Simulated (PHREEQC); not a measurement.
PHREEQC input (ion-association model, phreeqc.dat):

```
SOLUTION 1
  temp 55
  units mmol/kgw
  pH 7 charge
  S(-2) 0.24
  Cl 7.6
  Zn 3.8
END
```

Output (species under 1e-10 mol/kgw left out):

```
Initial solution 1.

-----------------------------Solution composition------------------------------

	Elements           Molality       Moles

	Cl                7.600e-03   7.600e-03
	S(-2)             2.400e-04   2.400e-04
	Zn                3.800e-03   3.800e-03

----------------------------Description of solution----------------------------

                                       pH  =   3.676      Charge balance
                                       pe  =   4.000
    Specific Conductance (µS/cm,  55°C)  = 1634
                        Density (g/cm³)  =   0.98616
                               Volume (L)  =   1.01456
                        Activity of water  =   1.000
                 Ionic strength (mol/kgw)  =   1.098e-02
                       Mass of water (kg)  =   1.000e+00
                 Total alkalinity (eq/kg)  =  -1.463e-11
                       Temperature (°C)  =  55.00
                  Electrical balance (eq)  =   1.465e-11
 Percent error, 100*(Cat-|An|)/(Cat+|An|)  =   0.00
                               Iterations  =  10
                                  Total H  = 1.110129e+02
                                  Total O  = 5.550622e+01

----------------------------Distribution of species----------------------------

                                               Log       Log       Log    mole V
   Species          Molality    Activity  Molality  Activity     Gamma  cm³/mol

   H+              2.328e-04   2.109e-04    -3.633    -3.676    -0.043      0.00
   OH-             3.898e-10   3.470e-10    -9.409    -9.460    -0.050     -3.76
   H2O             5.551e+01   9.998e-01     1.744    -0.000     0.000     18.28
Cl            7.600e-03
   Cl-             7.447e-03   6.637e-03    -2.128    -2.178    -0.050     18.25
   ZnCl+           1.510e-04   1.347e-04    -3.821    -3.871    -0.050      6.69
   ZnCl2           1.041e-06   1.044e-06    -5.982    -5.981     0.001     61.01
   ZnCl3-          1.026e-08   9.156e-09    -7.989    -8.038    -0.050     18.62
   ZnOHCl          2.355e-09   2.361e-09    -8.628    -8.627     0.001     (0)
S(-2)         2.400e-04
   Zn(HS)2         1.164e-04   1.167e-04    -3.934    -3.933     0.001     (0)
   H2S             7.258e-06   7.276e-06    -5.139    -5.138     0.001     37.25
   HS-             8.635e-09   7.688e-09    -8.064    -8.114    -0.050     21.22
Zn            3.800e-03
   Zn+2            3.532e-03   2.266e-03    -2.452    -2.645    -0.193    -26.89
   ZnCl+           1.510e-04   1.347e-04    -3.821    -3.871    -0.050      6.69
   Zn(HS)2         1.164e-04   1.167e-04    -3.934    -3.933     0.001     (0)
   ZnCl2           1.041e-06   1.044e-06    -5.982    -5.981     0.001     61.01
   ZnOH+           1.044e-07   9.313e-08    -6.981    -7.031    -0.049     (0)
   ZnCl3-          1.026e-08   9.156e-09    -7.989    -8.038    -0.050     18.62
   ZnOHCl          2.355e-09   2.361e-09    -8.628    -8.627     0.001     (0)

------------------------------Saturation indices-------------------------------

  Phase               SI** log IAP   log K(328 K,   1 atm)

  H2(g)           -15.48    -18.62   -3.14  H2
  H2O(g)           -0.81     -0.00    0.81  H2O
  H2S(g)           -3.85    -11.79   -7.94  H2S
  O2(g)           -43.30    -46.34   -3.05  O2
  Sphalerite        3.98     -7.08  -11.07  ZnS
  Sulfur            5.97     10.21    4.25  S
  Zn(OH)2(e)       -6.79      4.71   11.50  Zn(OH)2

**For a gas, SI = log10(fugacity). Fugacity = pressure * phi / 1 atm.
  For ideal gases, phi = 1.
```

No solid was allowed to form. Examples of supersaturated solids here: Sphalerite (slow to form). Others may be too. Species that the database lacks are ignored. Constants without temperature data keep their 25 °C values here. Rows of some solids may be left out of the saturation table. The pe isn't typed and stays at its default of 4, so the indices of metals, sulfur and redox gases mean little. Solids whose constants lack an enthalpy keep their 25 °C log K in the table.
